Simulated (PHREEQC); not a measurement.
PHREEQC input (ion-association model, phreeqc.dat):

```
SOLUTION 1
  temp 25
  units mol/kgw
  pH 7 charge
  Br 0.15
  Cl 0.005066
  Na 6.6e-05
  Mg 0.0025
END
```

Output (species under 1e-12 mol/kgw left out):

```
Initial solution 1.

-----------------------------Solution composition------------------------------

	Elements           Molality       Moles

	Br                1.500e-01   1.500e-01
	Cl                5.066e-03   5.066e-03
	Mg                2.500e-03   2.500e-03
	Na                6.600e-05   6.600e-05

----------------------------Description of solution----------------------------

                                       pH  =   0.917      Charge balance
                                       pe  =   4.000
    Specific Conductance (µS/cm,  25°C)  = 51824
                        Density (g/cm³)  =   1.00560
                               Volume (L)  =   1.00674
                        Activity of water  =   0.995
                 Ionic strength (mol/kgw)  =   1.576e-01
                       Mass of water (kg)  =   1.000e+00
                 Total alkalinity (eq/kg)  =  -1.500e-01
                       Temperature (°C)  =  25.00
                  Electrical balance (eq)  =   1.064e-14
 Percent error, 100*(Cat-|An|)/(Cat+|An|)  =   0.00
                               Iterations  =   7
                                  Total H  = 1.111624e+02
                                  Total O  = 5.550622e+01

----------------------------Distribution of species----------------------------

                                               Log       Log       Log    mole V
   Species          Molality    Activity  Molality  Activity     Gamma  cm³/mol

   H+              1.500e-01   1.210e-01    -0.824    -0.917    -0.093      0.00
   H2O             5.551e+01   9.948e-01     1.744    -0.002     0.000     18.07
Br            1.500e-01
   Br-             1.500e-01   1.073e-01    -0.824    -0.969    -0.146     24.89
Cl            5.066e-03
   Cl-             5.066e-03   3.715e-03    -2.295    -2.430    -0.135     18.41
Mg            2.500e-03
   Mg+2            2.500e-03   9.075e-04    -2.602    -3.042    -0.440    -21.00
Na            6.600e-05
   Na+             6.600e-05   5.016e-05    -4.180    -4.300    -0.119     -0.99

------------------------------Saturation indices-------------------------------

  Phase               SI** log IAP   log K(298 K,   1 atm)

  H2(g)            -9.88    -12.98   -3.10  H2
  H2O(g)           -1.51     -0.00    1.50  H2O
  Halite           -8.30     -6.73    1.57  NaCl
  O2(g)           -63.52    -66.42   -2.89  O2

**For a gas, SI = log10(fugacity). Fugacity = pressure * phi / 1 atm.
  For ideal gases, phi = 1.
```

Precipitation was switched off in this run. Rows of some solids may be left out of the saturation table. The pe isn't typed and stays at its default of 4, so the indices of metals, sulfur and redox gases mean little.
